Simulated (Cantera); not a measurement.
Feed: 1 mol CHF3, 0.44 mol F2, 0.95 mol H2, equilibrated at 2725 K and 0.340 bar.

Equilibrium computed with Cantera from the NASA thermochemical tables; the gas is ideal and each condensed phase is pure. Candidate condensed phases: C, C6H6, C7H8, C8H18; 95 gas species. Gases not in the tables: C2F6 and larger saturated fluorocarbons. Kinetics and transport are ignored.

Base state: HF 0.815, F 0.0939, CF2 0.0800, CF 0.00576, CF4 0.00285, CF3 0.00167, H 0.000356, C3 3.59e-5 (mole fractions); condensed: C(graphite).

What changes in the equilibrium state with this change: F2 from 0.44 to 0.25 mol?


```
species            before     after
----------------  -------  --------
HF                  0.815     0.872
F                  0.0939    0.0730
CF2                0.0800    0.0484
CF4               0.00285   0.00104
CF3               0.00167  0.000787
H2                1.11e-5   2.09e-5
C(graphite), mol    0.678     0.817
```
